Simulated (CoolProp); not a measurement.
Properties of CF3OCH3 (HFE-143m) along the isobar 3.54 bar (Tc = 104.8 °C, pc = 36.45 bar, ω = 0.289).

Computed with CoolProp (reference Helmholtz-energy equation of state, Akasaka 2012).

```tsv
T (°C)	phase	Z	cp (kJ/(kg K))	expansivity (1/kK)	fugacity coefficient
39.85	gas	0.9254	1.011	4.193	0.9299
55.15	gas	0.9379	1.023	3.811	0.9410
70.45	gas	0.9477	1.039	3.511	0.9499
85.75	gas	0.9555	1.057	3.267	0.9571
101.05	gas	0.9619	1.076	3.063	0.9630
116.25	gas	0.9671	1.096	2.891	0.9679
131.55	gas	0.9715	1.117	2.740	0.9721
146.85	gas	0.9751	1.138	2.608	0.9756
```
